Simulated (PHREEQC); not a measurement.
0.69 g of hydrous ferric oxide (600 m²/g; 0.2 weak and 0.005 strong sites per Fe, Dzombak-Morel constants, diffuse double layer) in 1 kg of water with 0.001 mol/kgw of an inert sodium salt and 0.00048 mol/kgw CdCl2 and 2.3e-06 mol/kgw SrCl2, at 25 °C; the pH is set by adding NaOH or the inert anion's acid. Oxygen alone is held at its pressure in air (log pO2 = -0.68). No CO2 enters from the air. Precipitation was switched off in this run.

The numbers come from PHREEQC with the ion-association model, wateq4f.dat.

```csv
pH,Cd sorbed (%),Sr sorbed (%),surface charge σ (C/m²),surface potential ψ (mV)
4,0.0,0.0,0.155,201
4.67,?,0.0,0.093,177
5.33,2.7,0.0,0.053,150
6,8.1,0.0,0.028,119
6.67,20.8,0.0,?,88
7.33,60.9,0.0,0.009,67
8,92.5,?,0.005,44
8.67,99.5,4.1,0.001,10
9.33,100.0,44.5,-0.003,-27
10,100.0,93.9,-0.009,-65
10.67,100.0,99.6,-0.020,-100
11.33,100.0,100.0,?,-129
12,100.0,100.0,-0.103,-140
```

### Question
What belongs in the gaps?

### Answer

- 4.67, Cd sorbed (%): 0.3
- 6.67, surface charge σ (C/m²): 0.015
- 8, Sr sorbed (%): 0.3
- 11.33, surface charge σ (C/m²): -0.047

Species that the database lacks are ignored.
